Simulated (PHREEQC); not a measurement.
Synthetic water in mg/kgw, 20 °C, pH 5.85, pe 12.1: Na 1.74; K 0.0354; Ca 1.33; Mg 0.681; Cl 1.06; S(6) as SO4 1.98; Alkalinity as HCO3 8.06; O(0) (dissolved oxygen) 0.0223; Li 0.00399; N(5) as NO3 0.112; Ba 0.0668; Zn 0.17.

Valence states are taken as typed.

The numbers come from PHREEQC with the ion-association model, wateq4f.dat.

| quantity | before | after |
|---|---|---|
| CaSO4 (mol/kgw) | 1.10e-7 | 4.07e-7 |
| MgSO4 (mol/kgw) | 1.00e-7 | 3.71e-7 |
| CaHCO3+ (mol/kgw) | 4.78e-8 | 1.83e-7 |
| ZnHCO3+ (mol/kgw) | 3.96e-8 | 1.50e-7 |
| SI of Barite (BaSO4) | -1.02 | -0.45 |
| SI of ZnCO3:H2O (ZnCO3:H2O) | -3.78 | -3.20 |

Which change was made?
A. all concentrations times 2 at the same typed pH
B. S(6) from 1.98 to 0.99 mg/kgw
C. pH from 5.85 to 6.15 at the same alkalinity
D. pH from 5.85 to 5.55 at the same alkalinity

A, all concentrations times 2 at the same typed pH

No solid was allowed to form.
